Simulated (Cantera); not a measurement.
Input: 1 mol SF6, 0.0066 mol SO2, 2.7 mol O2, held at 1523 K and 240 bar.

Equilibrium computed with Cantera from the NASA thermochemical tables; the gas is ideal and each condensed phase is pure. Candidate condensed phases: S; 25 gas species. The ideal-gas law is rough above about 30 bar. The tables' values for SF5 are old estimates; treat these amounts as uncertain. Rates play no part.

Base state: O2 0.724, SF6 0.267, F 0.00401, SO2F2 0.00393, F2 0.000424, FO2 0.000317, SF4 5.38e-5, SF5 1.89e-5 (mole fractions); condensed: gas only.

**Question.** What changes in the equilibrium state with this change: pressure from 240 bar to 2.80 bar?

**Answer.** 
```tsv
species	before	after
O2	0.724	0.670
SF6	0.267	0.235
F	0.00401	0.0711
SO2F2	0.00393	0.0204
SOF2	1.79e-6	8.96e-5
SF4	5.38e-5	0.00111
FO2	0.000317	6.07e-5
```
The tables' values for SOF2, SF5 are old estimates; treat these amounts as uncertain.
